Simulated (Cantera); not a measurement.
**Al₂O₃ + H₂ + N₂ (hydrogen reduction and annealing atmospheres)**

A closed system holds: 1 mol Al₂O₃, a varied amount of H₂, 1.5 mol N₂, held at 1.00 Torr.

Cantera equilibrium calculation (NASA polynomials, part measured and part estimated; ideal gas, pure solids and liquids). Candidate condensed phases: Al, AlN, Al₂O₃, H₂O; 35 gas species. The numbers say what is thermodynamically allowed, not how fast it happens.

Task: Map the stable condensed phases over T = 1923, 1948, 1973, 1998, 2023, 2048, 2073, 2098, 2123, 2148, 2173, 2198 K and n(H₂) in mol = 27, 37, 51, 69, 94, 130, 170, 240, 320, 440, 600, 820, 1100.

Result: 
```
T in K \ n(H₂) in mol
           27   37   51   69   94  130  170  240  320  440  600  820 1100
   2198     A    A    A    A    A    A    A    A    A    B    B    B    B
   2173     A    A    A    A    A    A    A    A    A    A    B    B    B
   2148     A    A    A    A    A    A    A    A    A    A    B    B    B
   2123     A    A    A    A    A    A    A    A    A    A    A    B    B
   2098     A    A    A    A    A    A    A    A    A    A    A    A    B
   2073     A    A    A    A    A    A    A    A    A    A    A    A    A
   2048     A    A    A    A    A    A    A    A    A    A    A    A    A
   2023     A    A    A    A    A    A    A    A    A    A    A    A    A
   1998     A    A    A    A    A    A    A    A    A    A    A    A    A
   1973     A    A    A    A    A    A    A    A    A    A    A    A    A
   1948     A    A    A    A    A    A    A    A    A    A    A    A    A
   1923     A    A    A    A    A    A    A    A    A    A    A    A    A
```
A: Al₂O₃; B: gas only.
